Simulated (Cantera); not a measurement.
# Reactions in the system Ba-Cl-F-H

Source: NASA polynomial tables (part measured, part estimated), evaluated in Cantera. Values are per mole of reaction as written; species without (g) are pure solids or liquids, kept so even where they would boil at 1 bar.

F₂(g) + Ba = BaF₂

```
T (K)  ΔH° (kJ)  ΔS° (J/K)  ΔG° (kJ)  log10 K  condensed phases
-----  --------  ---------  --------  -------  ----------------
300     -1208.5     -168.8   -1157.9   201.60    Ba(s), BaF₂(s)
1673    -1155.6     -125.1    -946.2    29.54    Ba(l), BaF₂(l)
1698    -1155.0     -124.8    -943.1    29.01    Ba(l), BaF₂(l)
1723    -1154.5     -124.5    -940.0    28.50    Ba(l), BaF₂(l)
1748    -1154.0     -124.2    -936.9    28.00    Ba(l), BaF₂(l)
1773    -1153.5     -123.9    -933.8    27.51    Ba(l), BaF₂(l)
1798    -1152.9     -123.6    -930.7    27.04    Ba(l), BaF₂(l)
```

2 HF(g) + 2 Cl(g) + Ba = 2 HCl(g) + BaF₂

```csv
T (K),ΔH° (kJ),ΔS° (J/K),ΔG° (kJ),log10 K,condensed phases
300,-1090.6,-270.2,-1009.6,175.78,"Ba(s), BaF₂(s)"
1673,-1045.5,-239.4,-644.9,20.13,"Ba(l), BaF₂(l)"
1698,-1045.0,-239.1,-638.9,19.65,"Ba(l), BaF₂(l)"
1723,-1044.5,-238.9,-632.9,19.19,"Ba(l), BaF₂(l)"
1748,-1043.9,-238.6,-626.9,18.73,"Ba(l), BaF₂(l)"
1773,-1043.4,-238.3,-621.0,18.29,"Ba(l), BaF₂(l)"
1798,-1042.9,-238.0,-615.0,17.87,"Ba(l), BaF₂(l)"
```
